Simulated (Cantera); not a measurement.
**Carbon deposition, reforming and gasification: C2H2 + O2 + N2**

Feed: 1 mol C2H2, 0.012 mol O2, a varied amount of N2, at 2252 °C and 9.00 bar.

Equilibrium computed with Cantera from the NASA thermochemical tables; the gas is ideal and each condensed phase is pure. Candidate condensed phases: C, C6H6, C7H8, C8H18, H2O; 136 gas species. Rates play no part.

| n(N2) (mol) | log p N2 | log p H2 | log p HCN | log p CO | log p H | log p C2H2 (acetylene) | log p HNC | log p CH4 | n C(graphite) |
|---|---|---|---|---|---|---|---|---|---|
| 0.75 | 0.56 | 0.68 | -0.50 | -0.92 | -1.21 | -1.24 | -1.42 | -2.48 | 1.88 |
| 1.7 | 0.73 | 0.49 | -0.51 | -1.10 | -1.31 | -1.44 | -1.43 | -2.87 | 1.85 |
| 2.7 | 0.80 | 0.34 | -0.55 | -1.24 | -1.38 | -1.58 | -1.47 | -3.15 | 1.82 |
| 3.7 | 0.84 | 0.23 | -0.59 | -1.34 | -1.44 | -1.69 | -1.51 | -3.37 | 1.80 |
| 4.7 | 0.86 | 0.15 | -0.62 | -1.42 | -1.48 | -1.77 | -1.54 | -3.55 | 1.78 |
| 5.7 | 0.87 | 0.07 | -0.65 | -1.49 | -1.52 | -1.85 | -1.57 | -3.70 | 1.77 |
| 6.7 | 0.89 | 0.01 | -0.68 | -1.55 | -1.55 | -1.91 | -1.60 | -3.83 | 1.75 |
| 7.7 | 0.89 | -0.05 | -0.70 | -1.61 | -1.58 | -1.97 | -1.62 | -3.94 | 1.74 |
| 8.6 | 0.90 | -0.09 | -0.72 | -1.65 | -1.60 | -2.01 | -1.64 | -4.03 | 1.72 |
| 9.6 | 0.90 | -0.14 | -0.74 | -1.69 | -1.62 | -2.06 | -1.66 | -4.12 | 1.71 |
| 11 | 0.91 | -0.20 | -0.77 | -1.75 | -1.65 | -2.12 | -1.69 | -4.24 | 1.70 |
| 12 | 0.91 | -0.24 | -0.78 | -1.78 | -1.67 | -2.16 | -1.70 | -4.31 | 1.69 |
| 13 | 0.92 | -0.27 | -0.80 | -1.81 | -1.69 | -2.19 | -1.72 | -4.38 | 1.68 |
log p: log10 of the partial pressure in bar; n: condensed amount in mol.

From 0.75 mol N2 to 13 mol N2 the condensed part is C(graphite). The main C-bearing gas is HCN throughout. The share of C in condensed phases is highest at 0.75 mol N2 (94.1 %) and lowest at 13 mol N2 (83.8 %).
